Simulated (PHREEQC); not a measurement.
Predominance of Cd at 25 °C: total Cd 4e-05 mol/kgw, S(6) 0.0003, in an inert sodium salt; pH is set by adding NaOH or an inert acid, and the ionic strength runs from 0.0020 to 0.14 mol/kgw over the map. No CO2 enters from the air. The second axis is pe, inside the stability field of water, with full redox equilibrium. Solids allowed: Cd(OH)2, Greenockite, CdMetal. Others were left out.  Each point names the form that holds most of the Cd.

Computed with PHREEQC (ion-association model, wateq4f.dat).

Question: At pe = -2, how does the predominant form change with pH (grid from 3 to 13, step 1)?

Answer: Greenockite (solid) at pH 3 to 6; Cd+2 at pH 8 to 9; Cd(OH)2 (solid) at pH 10 to 13.

Question: At pe = 4, how does the predominant form change with pH (grid from 1 to 13, step 1)?

Answer: Cd+2 at pH 1 to 9; Cd(OH)2 (solid) at pH 10 to 13.

Phases and species missing from the database can't appear, and slow reactions may keep a real system off this map.
